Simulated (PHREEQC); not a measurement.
Na3PO4 is added in steps, without added water, to 1 kg of water holding 55 mmol/kgw KOH, 0.67 mmol/kgw K2SiO3 and 1.9 mmol/kgw K3PO4, at 25 °C. Oxygen is held at 0.21 atm. CO2 from the air is kept out. The run lets SiO2(a) precipitate or redissolve, and no other solid.

Base run: PHREEQC, ion-association model, wateq4f.dat. Each further column changes one thing. The table gives HPO4-2 (mol/kgw).

```json
[
 {"Na3PO4 added (mol)": "0", "base": "0.000278", "K2SiO3 replaced by KH2PO4 at the same molality": "0.000384", "K3PO4 left out": "0", "K2SiO3 from 0.00067 to 0.000335 mol/kgw": "0.000280", "no solid may form": "0.000278"},
 {"Na3PO4 added (mol)": "0.004844", "base": "0.000895", "K2SiO3 replaced by KH2PO4 at the same molality": "0.00101", "K3PO4 left out": "0.000666", "K2SiO3 from 0.00067 to 0.000335 mol/kgw": "0.000900", "no solid may form": "0.000895"},
 {"Na3PO4 added (mol)": "0.008719", "base": "0.00132", "K2SiO3 replaced by KH2PO4 at the same molality": "0.00144", "K3PO4 left out": "0.00112", "K2SiO3 from 0.00067 to 0.000335 mol/kgw": "0.00133", "no solid may form": "0.00132"},
 {"Na3PO4 added (mol)": "0.01356", "base": "0.00180", "K2SiO3 replaced by KH2PO4 at the same molality": "0.00193", "K3PO4 left out": "0.00162", "K2SiO3 from 0.00067 to 0.000335 mol/kgw": "0.00181", "no solid may form": "0.00180"},
 {"Na3PO4 added (mol)": "0.01744", "base": "0.00215", "K2SiO3 replaced by KH2PO4 at the same molality": "0.00228", "K3PO4 left out": "0.00198", "K2SiO3 from 0.00067 to 0.000335 mol/kgw": "0.00216", "no solid may form": "0.00215"},
 {"Na3PO4 added (mol)": "0.02228", "base": "0.00256", "K2SiO3 replaced by KH2PO4 at the same molality": "0.00269", "K3PO4 left out": "0.00240", "K2SiO3 from 0.00067 to 0.000335 mol/kgw": "0.00257", "no solid may form": "0.00256"},
 {"Na3PO4 added (mol)": "0.02616", "base": "0.00286", "K2SiO3 replaced by KH2PO4 at the same molality": "0.00300", "K3PO4 left out": "0.00271", "K2SiO3 from 0.00067 to 0.000335 mol/kgw": "0.00287", "no solid may form": "0.00286"},
 {"Na3PO4 added (mol)": "0.031", "base": "0.00321", "K2SiO3 replaced by KH2PO4 at the same molality": "0.00336", "K3PO4 left out": "0.00308", "K2SiO3 from 0.00067 to 0.000335 mol/kgw": "0.00323", "no solid may form": "0.00321"}
]
```

H3PO4, which wateq4f.dat lacks, is added to it with the constant of phreeqc.dat.
